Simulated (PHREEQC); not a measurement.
## Geothermal or formation water: speciation

Model water analysis in mg/kgw, 85 °C, pH 6.64, pe 1.9:

| constituent | mg/kgw |
|---|---|
| Na | 10700 |
| K | 253 |
| Ca | 151 |
| Mg | 163 |
| Cl | 15300 |
| S(6) as SO4 | 2870 |
| Alkalinity as HCO3 | 401 |
| Zn | 95.4 |
| Mn(2) | 3.87 |

Valence states are taken as typed.

The numbers come from PHREEQC with the ion-association model, wateq4f.dat.

### Question
Give the saturation index SI = log(IAP/K) of Brucite (Mg(OH)2), Halite (NaCl), Rhodochrosite (MnCO3), Mirabilite (Na2SO4:10H2O), before anything precipitates. Which could form?

### Answer
Brucite -3.23; Halite -2.79; Rhodochrosite +0.30; Mirabilite -4.84. Supersaturated: Rhodochrosite. (pH 6.64.)

Constants without temperature data keep their 25 °C values here.
